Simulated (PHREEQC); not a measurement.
PHREEQC input (ion-association model, phreeqc.dat):

```
SOLUTION 1
  temp 20
  units mmol/kgw
  pH 7 charge
  Cl 7.235
  Ca 3.6
  P 22
  Na 44
  K 0.035
END
```

Output (species under 1e-12 mol/kgw left out):

```
Initial solution 1.

-----------------------------Solution composition------------------------------

	Elements           Molality       Moles

	Ca                3.600e-03   3.600e-03
	Cl                7.235e-03   7.235e-03
	K                 3.500e-05   3.500e-05
	Na                4.400e-02   4.400e-02
	P                 2.200e-02   2.200e-02

----------------------------Description of solution----------------------------

                                       pH  =   8.268      Charge balance
                                       pe  =   4.000
    Specific Conductance (µS/cm,  20°C)  = 3392
                        Density (g/cm³)  =   1.00148
                               Volume (L)  =   1.00204
                        Activity of water  =   0.999
                 Ionic strength (mol/kgw)  =   6.435e-02
                       Mass of water (kg)  =   1.000e+00
                 Total alkalinity (eq/kg)  =   2.200e-02
                       Temperature (°C)  =  20.00
                  Electrical balance (eq)  =   7.784e-17
 Percent error, 100*(Cat-|An|)/(Cat+|An|)  =   0.00
                               Iterations  =  11
                                  Total H  = 1.110344e+02
                                  Total O  = 5.559422e+01

----------------------------Distribution of species----------------------------

                                               Log       Log       Log    mole V
   Species          Molality    Activity  Molality  Activity     Gamma  cm³/mol

   OH-             1.594e-06   1.268e-06    -5.798    -5.897    -0.099     -4.06
   H+              6.385e-09   5.392e-09    -8.195    -8.268    -0.073      0.00
   H2O             5.551e+01   9.987e-01     1.744    -0.001     0.000     18.05
Ca            3.600e-03
   CaHPO4          1.722e-03   1.748e-03    -2.764    -2.757     0.006     (0)
   Ca+2            1.014e-03   4.512e-04    -2.994    -3.346    -0.352    -17.65
   CaPO4-          8.544e-04   6.968e-04    -3.068    -3.157    -0.089     (0)
   CaH2PO4+        8.912e-06   7.268e-06    -5.050    -5.139    -0.089     (0)
   CaOH+           1.716e-08   1.387e-08    -7.765    -7.858    -0.093     (0)
Cl            7.235e-03
   Cl-             7.235e-03   5.781e-03    -2.141    -2.238    -0.097     18.11
K             3.500e-05
   K+              3.449e-05   2.750e-05    -4.462    -4.561    -0.098      9.01
   KHPO4-          5.108e-07   4.166e-07    -6.292    -6.380    -0.089     38.76
Na            4.400e-02
   Na+             4.335e-02   3.519e-02    -1.363    -1.454    -0.091     -1.45
   NaHPO4-         6.538e-04   5.332e-04    -3.185    -3.273    -0.089     37.95
P             2.200e-02
   HPO4-2          1.790e-02   7.770e-03    -1.747    -2.110    -0.363      7.65
   CaHPO4          1.722e-03   1.748e-03    -2.764    -2.757     0.006     (0)
   CaPO4-          8.544e-04   6.968e-04    -3.068    -3.157    -0.089     (0)
   H2PO4-          8.514e-04   6.944e-04    -3.070    -3.158    -0.089     33.59
   NaHPO4-         6.538e-04   5.332e-04    -3.185    -3.273    -0.089     37.95
   CaH2PO4+        8.912e-06   7.268e-06    -5.050    -5.139    -0.089     (0)
   PO4-3           4.316e-06   5.869e-07    -5.365    -6.231    -0.867    -21.07
   KHPO4-          5.108e-07   4.166e-07    -6.292    -6.380    -0.089     38.76
   H3PO4           5.112e-10   5.188e-10    -9.291    -9.285     0.006     47.12

------------------------------Saturation indices-------------------------------

  Phase               SI** log IAP   log K(293 K,   1 atm)

  H2(g)           -24.58    -27.66   -3.09  H2
  H2O(g)           -1.63     -0.00    1.63  H2O
  Halite           -5.26     -3.69    1.57  NaCl
  Hydroxyapatite   12.98     10.02   -2.97  Ca5(PO4)3OH
  O2(g)           -35.84    -38.69   -2.85  O2
  Sylvite          -7.67     -6.80    0.87  KCl

**For a gas, SI = log10(fugacity). Fugacity = pressure * phi / 1 atm.
  For ideal gases, phi = 1.
```

This is a speciation only: nothing precipitates in the calculation. Examples of supersaturated solids here: Hydroxyapatite. Others may be too. Rows of some solids may be left out of the saturation table. The pe isn't typed and stays at its default of 4, so the indices of metals, sulfur and redox gases mean little.
